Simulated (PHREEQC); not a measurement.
Predominance of Ag at 25 °C: total Ag 0.0003 mol/kgw, in an inert sodium salt; pH is set by adding NaOH or an inert acid, and the ionic strength runs from 0.011 to 0.15 mol/kgw over the map. No CO2 enters from the air. The second axis is pe, inside the stability field of water, with full redox equilibrium. The run lets Ag2O, AgMetal precipitate or redissolve, and no other solid.  Each point names the form that holds most of the Ag.

All values are PHREEQC results (ion-association model, wateq4f.dat), not measurements.

### Question
Which form predominates at each of these points? (1) pH 3, pe 0 (Eh 0.00 V); (2) pH 6, pe 13 (Eh 0.77 V); (3) pH 1, pe 4 (Eh 0.24 V); (4) pH 1, pe 16 (Eh 0.95 V).

### Answer
(1) AgMetal (solid); (2) Ag+; (3) AgMetal (solid); (4) Ag+.

Phases and species missing from the database can't appear, and slow reactions may keep a real system off this map.
